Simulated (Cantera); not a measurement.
**Dilute partial oxidation**

An isothermal, constant-pressure homogeneous reactor starts with C2H4 : O2 : N2 = 0.007 : 0.019 : 1 (molar parts), equivalence ratio 1.1, at 1475 K and 330000 Pa.

Computed with Cantera and GRI-Mech 3.0 (53 species, 325 reactions). GRI-Mech 3.0 was tuned for natural gas; its chemistry of ethylene as a main component is partial and can be far from experiment. The temperature is held fixed by assumption; the heat of reaction is taken as removed at once.

```
t (s)     x C2H4      x O2   x H2O  x C2H2    x CH2O
--------  ------  --------  ------  ------  --------
0.000200  <1e-12   0.00314  0.0114  <1e-12   1.66e-9
0.000367  <1e-12   0.00158  0.0118  <1e-12  3.09e-10
0.000675  <1e-12  0.000643  0.0121  <1e-12  1.49e-10
0.00124   <1e-12  0.000206  0.0122  <1e-12  7.38e-11
0.00228   <1e-12   5.19e-5  0.0123  <1e-12  3.84e-11
0.00419   <1e-12   1.15e-5  0.0124  <1e-12  2.06e-11
0.00770   <1e-12   2.54e-6  0.0124  <1e-12  1.21e-11
0.0141    <1e-12   5.96e-7  0.0124  <1e-12  8.20e-12
0.0260    <1e-12   1.49e-7  0.0124  <1e-12  6.39e-12
0.0477    <1e-12   3.92e-8  0.0124  <1e-12  5.55e-12
0.0877    <1e-12   1.09e-8  0.0124  <1e-12  5.16e-12
0.161     <1e-12   3.14e-9  0.0124  <1e-12  4.97e-12
0.296     <1e-12  9.34e-10  0.0124  <1e-12  4.88e-12
0.544     <1e-12  3.01e-10  0.0124  <1e-12  4.83e-12
1.00      <1e-12  1.37e-10  0.0124  <1e-12  4.81e-12
```
x: mole fraction; the columns are a selection and need not sum to one.

Equilibrium at this temperature and pressure: C2H4 <1e-12, O2 5.76e-11, H2O 0.0124, C2H2 <1e-12, CH2O 4.76e-12 (gas phase only).
